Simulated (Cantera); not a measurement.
Input (Python, Cantera) and output of one run.

```python
import numpy as np
import cantera as ct

gas_names = [...]  # 151 gases of nasa_gas.yaml made of C, H, N, O, Si
cond_names = """
    C(gr) C6H6(L) C7H8(L) C8H18(L),n-octa H2O(s) H2O(L) Si(cr) Si(L) SiC(b) SiO2(Lqz) SiO2(hqz) SiO2(L)
    Si2N2O(s) Si3N4(a)
""".split()


# ... load() reads the species with a 1 bar reference pressure and builds the phases ...
atoms = {
    'SiC': {'Si': 1, 'C': 1},
    'CO2': {'C': 1, 'O': 2},
    'N2': {'N': 2},
    'H2O': {'H': 2, 'O': 1},
}
top_T = {'C(gr)': 4500, 'SiC(b)': 3050, 'Si2N2O(s)': 2100, 'Si3N4(a)': 2400}  # K; cautious upper limits of use, not melting points


# ... equilibrate(T, P, feed) seeds the gas with the atoms and calls Mixture.equilibrate('TP', solver="vcs", rtol=1e-11, max_steps=5000) ...
results = []
P = 940000  # Pa
for T in [1125, 1175, 1225, 1275, 1325, 1375, 1425, 1475, 1525]:
    for m in [0.066, 0.098, 0.15, 0.22, 0.32, 0.47, 0.7, 1, 1.5, 2.3, 3.4]:
        feed = {'SiC': 1, 'CO2': m, 'N2': 170, 'H2O': 0.0096}  # mol
        mix = equilibrate(T, P, feed)
        results.append((T, P, feed, dict(zip(mix.species_names, mix.species_moles))))

for T, P, feed, n in results:
    print(f"{T:7g} {feed['CO2']:10.4g}  " + (" + ".join(c for c in cond_names if n.get(c, 0) > 1e-12) or "gas only"))
```

Output:

```
   1125      0.066  C(gr) + Si2N2O(s) + Si3N4(a)
   1125      0.098  C(gr) + Si2N2O(s) + Si3N4(a)
   1125       0.15  C(gr) + Si2N2O(s) + Si3N4(a)
   1125       0.22  C(gr) + Si2N2O(s) + Si3N4(a)
   1125       0.32  C(gr) + Si2N2O(s)
   1125       0.47  C(gr) + SiO2(hqz) + Si2N2O(s)
   1125        0.7  C(gr) + SiO2(hqz) + Si2N2O(s)
   1125          1  C(gr) + SiO2(hqz) + Si2N2O(s)
   1125        1.5  C(gr) + SiO2(hqz)
   1125        2.3  C(gr) + SiO2(hqz)
   1125        3.4  SiO2(hqz)
   1175      0.066  C(gr) + Si2N2O(s) + Si3N4(a)
   1175      0.098  C(gr) + Si2N2O(s) + Si3N4(a)
   1175       0.15  C(gr) + Si2N2O(s) + Si3N4(a)
   1175       0.22  C(gr) + Si2N2O(s) + Si3N4(a)
   1175       0.32  C(gr) + Si2N2O(s)
   1175       0.47  C(gr) + SiO2(hqz) + Si2N2O(s)
   1175        0.7  C(gr) + SiO2(hqz) + Si2N2O(s)
   1175          1  C(gr) + SiO2(hqz) + Si2N2O(s)
   1175        1.5  C(gr) + SiO2(hqz)
   1175        2.3  C(gr) + SiO2(hqz)
   1175        3.4  SiO2(hqz)
   1225      0.066  C(gr) + Si2N2O(s) + Si3N4(a)
   1225      0.098  C(gr) + Si2N2O(s) + Si3N4(a)
   1225       0.15  C(gr) + Si2N2O(s) + Si3N4(a)
   1225       0.22  C(gr) + Si2N2O(s) + Si3N4(a)
   1225       0.32  C(gr) + Si2N2O(s)
   1225       0.47  C(gr) + Si2N2O(s)
   1225        0.7  C(gr) + SiO2(hqz) + Si2N2O(s)
   1225          1  C(gr) + SiO2(hqz) + Si2N2O(s)
   1225        1.5  C(gr) + SiO2(hqz)
   1225        2.3  C(gr) + SiO2(hqz)
   1225        3.4  SiO2(hqz)
   1275      0.066  C(gr) + Si2N2O(s) + Si3N4(a)
   1275      0.098  C(gr) + Si2N2O(s) + Si3N4(a)
   1275       0.15  C(gr) + Si2N2O(s) + Si3N4(a)
   1275       0.22  C(gr) + Si2N2O(s) + Si3N4(a)
   1275       0.32  C(gr) + Si2N2O(s)
   1275       0.47  C(gr) + Si2N2O(s)
   1275        0.7  C(gr) + Si2N2O(s)
   1275          1  C(gr) + SiO2(hqz) + Si2N2O(s)
   1275        1.5  C(gr) + SiO2(hqz) + Si2N2O(s)
   1275        2.3  C(gr) + SiO2(hqz)
   1275        3.4  SiO2(hqz)
   1325      0.066  C(gr) + Si2N2O(s) + Si3N4(a)
   1325      0.098  C(gr) + Si2N2O(s) + Si3N4(a)
   1325       0.15  C(gr) + Si2N2O(s) + Si3N4(a)
   1325       0.22  C(gr) + Si2N2O(s) + Si3N4(a)
   1325       0.32  C(gr) + Si2N2O(s)
   1325       0.47  C(gr) + Si2N2O(s)
   1325        0.7  C(gr) + Si2N2O(s)
   1325          1  C(gr) + Si2N2O(s)
   1325        1.5  SiO2(hqz) + Si2N2O(s)
   1325        2.3  C(gr) + SiO2(hqz) + Si2N2O(s)
   1325        3.4  SiO2(hqz)
   1375      0.066  C(gr) + Si2N2O(s) + Si3N4(a)
   1375      0.098  C(gr) + Si2N2O(s) + Si3N4(a)
   1375       0.15  C(gr) + Si2N2O(s) + Si3N4(a)
   1375       0.22  C(gr) + Si2N2O(s) + Si3N4(a)
   1375       0.32  C(gr) + Si2N2O(s)
   1375       0.47  C(gr) + Si2N2O(s)
   1375        0.7  C(gr) + Si2N2O(s)
   1375          1  C(gr) + Si2N2O(s)
   1375        1.5  SiO2(hqz) + Si2N2O(s)
   1375        2.3  SiO2(hqz) + Si2N2O(s)
   1375        3.4  SiO2(hqz)
   1425      0.066  C(gr) + Si2N2O(s) + Si3N4(a)
   1425      0.098  C(gr) + Si2N2O(s) + Si3N4(a)
   1425       0.15  C(gr) + Si2N2O(s) + Si3N4(a)
   1425       0.22  C(gr) + Si2N2O(s) + Si3N4(a)
   1425       0.32  C(gr) + Si2N2O(s)
   1425       0.47  C(gr) + Si2N2O(s)
   1425        0.7  C(gr) + Si2N2O(s)
   1425          1  C(gr) + Si2N2O(s)
   1425        1.5  SiO2(hqz) + Si2N2O(s)
   1425        2.3  SiO2(hqz) + Si2N2O(s)
   1425        3.4  SiO2(hqz)
   1475      0.066  C(gr) + Si2N2O(s) + Si3N4(a)
   1475      0.098  C(gr) + Si2N2O(s) + Si3N4(a)
   1475       0.15  C(gr) + Si2N2O(s) + Si3N4(a)
   1475       0.22  C(gr) + Si2N2O(s) + Si3N4(a)
   1475       0.32  C(gr) + Si2N2O(s)
   1475       0.47  C(gr) + Si2N2O(s)
   1475        0.7  C(gr) + Si2N2O(s)
   1475          1  C(gr) + Si2N2O(s)
   1475        1.5  SiO2(hqz) + Si2N2O(s)
   1475        2.3  SiO2(hqz) + Si2N2O(s)
   1475        3.4  SiO2(hqz)
   1525      0.066  C(gr) + Si2N2O(s) + Si3N4(a)
   1525      0.098  C(gr) + Si2N2O(s) + Si3N4(a)
   1525       0.15  C(gr) + Si2N2O(s) + Si3N4(a)
   1525       0.22  C(gr) + Si2N2O(s) + Si3N4(a)
   1525       0.32  C(gr) + Si2N2O(s)
   1525       0.47  C(gr) + Si2N2O(s)
   1525        0.7  C(gr) + Si2N2O(s)
   1525          1  C(gr) + Si2N2O(s)
   1525        1.5  SiO2(hqz) + Si2N2O(s)
   1525        2.3  SiO2(hqz) + Si2N2O(s)
   1525        3.4  SiO2(hqz)
```

These are equilibrium values from Cantera (NASA tables, ideal gas, pure condensed phases), not measurements of a reactor. N2 is the only nitrogen source here; it is nearly inert below about 1500 K, so the nitride shown seldom forms there in practice. Mutual solubility and eutectic melting of coexisting phases are not modelled. The tables hold silica as quartz up to 1696 K and as liquid above; real silica turns to tridymite and cristobalite and melts near 1996 K. Gases not in the tables: Si(OH)4.
